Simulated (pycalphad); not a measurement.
An equivalent pycalphad script:

```python
from pycalphad import Database, equilibrium, calculate, variables as v
import numpy as np
db = Database('COST507.tdb')
comps = ['AL', 'N', 'VA']
phases = ['ALN', 'FCC_A1', 'GAS', 'LIQUID']
eq = equilibrium(db, comps, phases, {v.X('N'): 0.143, v.T: np.arange(1850, 499, -25), v.P: 101325, v.N: 1}, output=['HM', 'SM'])
```

All values are pycalphad results on the COST 507 light-alloy database (1999) (1 atm), not direct measurements. The data set is of 1999 and partly superseded. Phase fractions are per mole of atoms. Kinetics are ignored, which matters at the lower temperatures.

Results at three of the temperatures:

```
T = 1525.00 K, P = 101325 Pa, N = 1 mol of atoms
G = -118060 J/mol, H = -3430 J/mol, S = 75.17 J/(mol K)  (SER reference)
chemical potentials (J/mol): Al -85102, N -315579
phase             fraction      x(Al)       x(N)
LIQUID              0.7151     0.9993   0.000749
ALN                 0.2849     0.5000     0.5000
```

```
T = 625.00 K, P = 101325 Pa, N = 1 mol of atoms
G = -63085 J/mol, H = -37463 J/mol, S = 41.00 J/(mol K)  (SER reference)
chemical potentials (J/mol): Al -21169, N -314288
phase             fraction      x(Al)       x(N)
FCC_A1              0.7140     1.0000      1e-14
ALN                 0.2860     0.5000     0.5000
```

```
T = 575.00 K, P = 101325 Pa, N = 1 mol of atoms
G = -61089 J/mol, H = -38781 J/mol, S = 38.80 J/(mol K)  (SER reference)
chemical potentials (J/mol): Al -18841, N -314286
phase             fraction      x(Al)       x(N)
FCC_A1              0.7140     1.0000      1e-14
ALN                 0.2860     0.5000     0.5000
```

Changes of the phase set, refined by bisection:

```
T (K)  phases above  phases below
-----  ------------  ------------
933.3  ALN + liquid     ALN + fcc
```

Database names, with the compositions (at.%) that they take in these runs: ALN: Al 50 N 50. FCC_A1 is fcc.
